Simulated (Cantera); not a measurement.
Standard-state values (1 bar) from the NASA 1993 polynomials, evaluated with Cantera. Values are per mole of reaction as written; species without (g) are pure solids or liquids, kept so even where they would boil at 1 bar.

2 HF(g) + 2 K + F₂(g) ⇌ 2 KHF₂

```tsv
T (K)	ΔH° (kJ)	ΔS° (J/K)	ΔG° (kJ)	log10 K	condensed phases
473	(withheld)	(withheld)	(withheld)	(withheld)	K(l), KHF₂(s)
573	-1278.3	-394.5	-1052.3	95.93	K(l), KHF₂(l)
673	-1272.8	-385.6	-1013.3	78.65	K(l), KHF₂(l)
773	(withheld)	(withheld)	(withheld)	(withheld)	K(l), KHF₂(l)
873	-1262.0	-371.5	-937.7	56.10	K(l), KHF₂(l)
973	-1256.8	-365.8	-900.8	48.36	K(l), KHF₂(l)
1073	-1251.8	-361.0	-864.5	42.08	K(l), KHF₂(l)
1173	-1247.2	-356.8	-828.6	36.90	K(l), KHF₂(l)
```

Q: Fill in the missing entries.

A: 
- 473, ΔH° (kJ): -1296.8
- 473, ΔS° (J/K): -430.2
- 473, ΔG° (kJ): -1093.3
- 473, log10 K: 120.73
- 773, ΔH° (kJ): -1267.4
- 773, ΔS° (J/K): -378.0
- 773, ΔG° (kJ): -975.2
- 773, log10 K: 65.89
